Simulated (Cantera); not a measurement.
Cantera run:

```python
import numpy as np
import cantera as ct

gas_names = [...]  # 139 gases of nasa_gas.yaml made of C, Cu, H, N, O
cond_names = """
    C(gr) C6H6(L) C7H8(L) C8H18(L),n-octa Cu(cr) Cu(L) CuO(s) CuO2H2(s) Cu2O(s) Cu2O(L) H2O(s) H2O(L)
""".split()


# ... load() reads the species with a 1 bar reference pressure and builds the phases ...
atoms = {
    'CuO': {'Cu': 1, 'O': 1},
    'C': {'C': 1},
    'N2': {'N': 2},
    'CH4': {'C': 1, 'H': 4},
}
top_T = {'C(gr)': 4500, 'CuO(s)': 1390}  # K; cautious upper limits of use, not melting points


# ... equilibrate(T, P, feed) seeds the gas with the atoms and calls Mixture.equilibrate('TP', solver="vcs", rtol=1e-11, max_steps=5000) ...
results = []
feed = {'CuO': 1, 'C': 0.76, 'N2': 3.9, 'CH4': 3.4}  # mol
P = 1000  # Pa
for T in [1348, 1448, 1548, 1648, 1748, 1848, 1948, 2048, 2148, 2248, 2348, 2448]:
    mix = equilibrate(T, P, feed)
    results.append((T, P, feed, dict(zip(mix.species_names, mix.species_moles))))
    x = sorted(zip(gas.X, gas.species_names), reverse=True)
    print(f"T = {T:g} K  P = {P:g} Pa  gas = {mix.phase_moles(0):.4g} mol")
    print("   x: " + "  ".join(f"{s} {v:.3e}" for v, s in x if v > 1e-06))
    print("   condensed (mol): " + ("  ".join(f"{mix.phase(i).name} {mix.phase_moles(i):.4g}"
          for i in range(1, mix.n_phases) if mix.phase_moles(i) > 1e-12) or "none"))
```

Output:

```
T = 1348 K  P = 1000 Pa  gas = 11.7 mol
   x: H2 5.811e-01  N2 3.333e-01  CO 8.546e-02  HCN 1.409e-04  Cu 4.684e-05  CH4 1.970e-05  H 1.764e-05  H2O 2.897e-06  HNC 1.373e-06
   condensed (mol): C(gr) 3.158  Cu(cr) 0.9995
T = 1448 K  P = 1000 Pa  gas = 11.7 mol
   x: H2 5.808e-01  N2 3.331e-01  CO 8.544e-02  Cu 3.317e-04  HCN 3.179e-04  H 7.024e-05  CH4 1.125e-05  HNC 4.506e-06  C2H2,acetylene 2.760e-06  H2O 1.257e-06
   condensed (mol): C(gr) 3.156  Cu(L) 0.9961
T = 1548 K  P = 1000 Pa  gas = 11.72 mol
   x: H2 5.796e-01  N2 3.324e-01  CO 8.531e-02  Cu 1.799e-03  HCN 6.441e-04  H 2.344e-04  HNC 1.264e-05  C2H2,acetylene 9.095e-06  CH4 6.892e-06
   condensed (mol): C(gr) 3.152  Cu(L) 0.9789
T = 1648 K  P = 1000 Pa  gas = 11.8 mol
   x: H2 5.754e-01  N2 3.300e-01  CO 8.477e-02  Cu 7.899e-03  HCN 1.190e-03  H 6.755e-04  HNC 3.109e-05  C2H2,acetylene 2.574e-05  Cu2 7.337e-06  CH4 4.435e-06
   condensed (mol): C(gr) 3.145  Cu(L) 0.9066
T = 1748 K  P = 1000 Pa  gas = 12.06 mol
   x: H2 5.618e-01  N2 3.223e-01  CO 8.290e-02  Cu 2.914e-02  HCN 2.012e-03  H 1.712e-03  HNC 6.770e-05  C2H2,acetylene 6.343e-05  Cu2 4.429e-05  CH4 2.902e-06
   condensed (mol): C(gr) 3.133  Cu(L) 0.6475
T = 1848 K  P = 1000 Pa  gas = 12.72 mol
   x: H2 5.308e-01  N2 3.049e-01  CO 7.860e-02  Cu 7.829e-02  H 3.863e-03  HCN 3.102e-03  Cu2 1.547e-04  C2H2,acetylene 1.367e-04  HNC 1.308e-04  CH4 1.856e-06
   condensed (mol): C(gr) 3.115
T = 1948 K  P = 1000 Pa  gas = 12.75 mol
   x: H2 5.264e-01  N2 3.033e-01  CO 7.842e-02  Cu 7.826e-02  H 8.198e-03  HCN 4.775e-03  C2H2,acetylene 2.837e-04  HNC 2.463e-04  Cu2 8.048e-05  CN 1.549e-06  CH4 1.356e-06
   condensed (mol): C(gr) 3.089
T = 2048 K  P = 1000 Pa  gas = 12.8 mol
   x: H2 5.188e-01  N2 3.009e-01  CO 7.811e-02  Cu 7.802e-02  H 1.613e-02  HCN 7.006e-03  C2H2,acetylene 5.439e-04  HNC 4.335e-04  Cu2 4.433e-05  CN 5.710e-06  CH4 1.009e-06
   condensed (mol): C(gr) 3.051
T = 2148 K  P = 1000 Pa  gas = 12.89 mol
   x: H2 5.064e-01  N2 2.972e-01  CO 7.757e-02  Cu 7.752e-02  H 2.966e-02  HCN 9.836e-03  C2H2,acetylene 9.698e-04  HNC 7.175e-04  Cu2 2.559e-05  CN 1.857e-05  C2N2 1.973e-06  C2H 1.696e-06
   condensed (mol): C(gr) 2.999
T = 2248 K  P = 1000 Pa  gas = 13.03 mol
   x: H2 4.873e-01  N2 2.920e-01  CO 7.672e-02  Cu 7.669e-02  H 5.128e-02  HCN 1.324e-02  C2H2,acetylene 1.614e-03  HNC 1.122e-03  CN 5.413e-05  Cu2 1.534e-05  C2H 6.705e-06  C2N2 4.217e-06  C4H2 2.184e-06  CH3 1.127e-06
   condensed (mol): C(gr) 2.93
T = 2348 K  P = 1000 Pa  gas = 13.26 mol
   x: H2 4.592e-01  N2 2.848e-01  H 8.368e-02  CO 7.544e-02  Cu 7.542e-02  HCN 1.708e-02  C2H2,acetylene 2.510e-03  HNC 1.659e-03  CN 1.432e-04  C2H 2.326e-05  Cu2 9.468e-06  C2N2 8.373e-06  C4H2 5.629e-06  C3 3.986e-06  C 1.797e-06  CH3 1.396e-06  C2H2,vinylidene 1.130e-06
   condensed (mol): C(gr) 2.842
T = 2448 K  P = 1000 Pa  gas = 13.58 mol
   x: H2 4.208e-01  N2 2.753e-01  H 1.291e-01  CO 7.364e-02  Cu 7.363e-02  HCN 2.110e-02  C2H2,acetylene 3.639e-03  HNC 2.325e-03  CN 3.478e-04  C2H 7.163e-05  C3 2.174e-05  C2N2 1.555e-05  C4H2 1.297e-05  C 8.019e-06  Cu2 5.964e-06  C2H2,vinylidene 2.369e-06  C2 1.984e-06  CH3 1.617e-06  CH2 1.011e-06
   condensed (mol): C(gr) 2.734
```

Cantera equilibrium calculation (NASA polynomials, part measured and part estimated; ideal gas, pure solids and liquids).
